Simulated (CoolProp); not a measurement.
The fluid at 298.15 K and 16.5 MPa flows at 0.35 m/s in a round tube of 2 mm bore and 0.25 µm roughness, fully developed (64/Re and Nu = 3.66 if laminar; Colebrook and Gnielinski if turbulent). The same conditions are run with several fluids, on thermodynamics alone (safety and materials aside).

Computed with CoolProp (reference Helmholtz-energy equation of state of each fluid (ethanol: Schroeder 2014; CHF3 (R23): Penoncello 2003; CH2F2 (R32): Tillner-Roth 1997; R1234yf: Lemmon 2022; R507A: Lemmon 2003)). Blends and air are pseudo-pure fits.

Question: Rank ethanol, CHF3 (R23), CH2F2 (R32), R1234yf, R507A by Reynolds number, highest first.

Answer: CHF3 (R23) (7410), CH2F2 (R32) (5120), R507A (4400), R1234yf (4060), ethanol (470)

```
fluid        Darcy friction factor  pressure drop (Pa/m)  heat-transfer coefficient (W/(m² K))  mass flow (kg/h)
-----------  ---------------------  --------------------  ------------------------------------  ----------------
ethanol                      0.136                  3330                                   314              3.16
CHF3 (R23)                  0.0336                  1090                                  1440              4.19
CH2F2 (R32)                 0.0373                  1180                                  1720              4.08
R1234yf                     0.0399                  1430                                   910              4.65
R507A                       0.0389                  1380                                   998              4.58
```

Transport values come from each fluid's own correlations; those of CH2F2 (R32), R1234yf are estimates that may be off by 10 % or more.
